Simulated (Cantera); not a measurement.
A Cantera script and what it prints.

```python
import numpy as np
import cantera as ct

gas_names = """
    C2H5OH CO2 H2 C2H4 C3H8
""".split()
cond_names = """
    MgO2H2(s) Mg(cr) Mg(L) MgO(s) MgO(L)
""".split()


# ... load() reads the species with a 1 bar reference pressure and builds the phases ...
species = {s.name: s for s in load("nasa_gas.yaml", gas_names) + load("nasa_condensed.yaml", cond_names)}
# Each term lists the table entries of one substance; the one whose range holds T is used.
reactions = {
    '3 Mg(OH)2 + 2 C2H5OH(g) = 4 CO2(g) + 3 Mg + 9 H2(g)':
        [(-3, ['MgO2H2(s)']), (-2, ['C2H5OH']), (4, ['CO2']), (3, ['Mg(cr)', 'Mg(L)']), (9, ['H2'])],
    '2 C2H4(g) + 2 MgO = CO2(g) + 2 Mg + C3H8(g)':
        [(-2, ['C2H4']), (-2, ['MgO(s)', 'MgO(L)']), (1, ['CO2']), (2, ['Mg(cr)', 'Mg(L)']), (1, ['C3H8'])],
}


def pick(names, T):
    return next(species[n] for n in names if species[n].thermo.min_temp <= T <= species[n].thermo.max_temp)


results = []
for label, terms in reactions.items():
    print(label)
    print("     T/K   dH/kJ  dS/(J/K)   dG/kJ   log10 K")
    for T in [300, 350, 450, 550, 650, 750, 850, 950]:
        used = [(nu, pick(names, T)) for nu, names in terms]
        dH = sum(nu * s.thermo.h(T) for nu, s in used) / 1e6
        dS = sum(nu * s.thermo.s(T) for nu, s in used) / 1e3
        dG = dH - T * dS / 1e3
        logK = -dG * 1e6 / (ct.gas_constant * T * np.log(10))
        results.append((label, T, dH, dS, dG, logK, [s.name for _, s in used]))
        print(f"{T:8g} {dH:8.1f} {dS:8.1f} {dG:8.1f} {logK:8.2f}")
```

Result:

```
3 Mg(OH)2 + 2 C2H5OH(g) = 4 CO2(g) + 3 Mg + 9 H2(g)
     T/K   dH/kJ  dS/(J/K)   dG/kJ   log10 K
     300   1670.2   1378.7   1256.5  -218.78
     350   1675.5   1395.1   1187.2  -177.17
     450   1682.6   1413.3   1046.6  -121.49
     550   1686.0   1420.3    904.9   -85.94
     650   1686.7   1421.5    762.7   -61.29
     750   1685.5   1419.8    620.7   -43.23
     850   1683.2   1416.9    478.8   -29.42
     950   1705.4   1440.8    336.6   -18.50
2 C2H4(g) + 2 MgO = CO2(g) + 2 Mg + C3H8(g)
     T/K   dH/kJ  dS/(J/K)   dG/kJ   log10 K
     300    599.3     56.7    582.3  -101.39
     350    599.3     56.5    579.5   -86.48
     450    599.0     55.8    573.9   -66.61
     550    598.6     54.9    568.3   -53.97
     650    598.2     54.3    562.9   -45.23
     750    597.9     53.9    557.5   -38.82
     850    597.9     54.0    552.1   -33.93
     950    615.1     72.6    546.2   -30.03
```

Standard-state values (1 bar) from the NASA 1993 polynomials, evaluated with Cantera. Condensed species are held in their standard states even where they would react or evaporate.
